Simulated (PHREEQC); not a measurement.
PHREEQC input (ion-association model, wateq4f.dat):

```
SOLUTION 1
  temp 20
  units mol/kgw
  pH 7 charge
  Na 0.64
  C(4) 1.4e-05
END
```

Output:

```
Initial solution 1.

-----------------------------Solution composition------------------------------

	Elements           Molality       Moles

	C(4)              1.400e-05   1.400e-05
	Na                6.400e-01   6.400e-01

----------------------------Description of solution----------------------------

                                       pH  =  13.773      Charge balance
                                       pe  =   4.000
                        Activity of water  =   0.978
                 Ionic strength (mol/kgw)  =   6.400e-01
                       Mass of water (kg)  =   1.000e+00
                 Total alkalinity (eq/kg)  =   6.400e-01
                       Total CO2 (mol/kg)  =   1.400e-05
                       Temperature (°C)  =  20.00
                  Electrical balance (eq)  =   1.110e-15
 Percent error, 100*(Cat-|An|)/(Cat+|An|)  =   0.00
                               Iterations  =  11
                                  Total H  = 1.116524e+02
                                  Total O  = 5.614623e+01

----------------------------Distribution of species----------------------------

                                               Log       Log       Log    mole V
   Species          Molality    Activity  Molality  Activity     Gamma  cm³/mol

   OH-             6.400e-01   3.937e-01    -0.194    -0.405    -0.211     (0)
   H+              2.226e-14   1.687e-14   -13.652   -13.773    -0.120      0.00
   H2O             5.551e+01   9.782e-01     1.744    -0.010     0.000     18.05
C(4)          1.400e-05
   NaCO3-          9.417e-06   6.403e-06    -5.026    -5.194    -0.167     (0)
   CO3-2           4.582e-06   9.798e-07    -5.339    -6.009    -0.670     (0)
   HCO3-           5.772e-10   3.925e-10    -9.239    -9.406    -0.167     (0)
   NaHCO3          8.639e-11   1.001e-10   -10.064   -10.000     0.064     (0)
   CO2             1.407e-17   1.631e-17   -16.852   -16.788     0.064     (0)
H(0)          3.658e-39
   H2              1.829e-39   2.119e-39   -38.738   -38.674     0.064     (0)
Na            6.400e-01
   Na+             6.400e-01   4.536e-01    -0.194    -0.343    -0.149     (0)
   NaCO3-          9.417e-06   6.403e-06    -5.026    -5.194    -0.167     (0)
   NaHCO3          8.639e-11   1.001e-10   -10.064   -10.000     0.064     (0)
O(0)          3.503e-17
   O2              1.751e-17   2.029e-17   -16.757   -16.693     0.064     (0)

------------------------------Saturation indices-------------------------------

  Phase               SI** log IAP   log K(293 K,   1 atm)

  CO2(g)          -15.38    -16.79   -1.41  CO2
  H2(g)           -35.55    -38.67   -3.13  H2
  H2O(g)           -1.65     -0.01    1.64  H2O
  Nahcolite        -9.16     -9.75   -0.59  NaHCO3
  Natron           -5.28     -6.79   -1.51  Na2CO3:10H2O
  O2(g)           -13.84    -16.69   -2.85  O2
  Thermonatrite    -6.87     -6.71    0.16  Na2CO3:H2O
  Trona           -15.89    -16.46   -0.57  NaHCO3:Na2CO3:2H2O

**For a gas, SI = log10(fugacity). Fugacity = pressure * phi / 1 atm.
  For ideal gases, phi = 1.
```

Precipitation was switched off in this run. Complexes and solids missing from the database can't appear. Rows of some solids may be left out of the saturation table. The pe isn't typed and stays at its default of 4, so the indices of metals, sulfur and redox gases mean little.
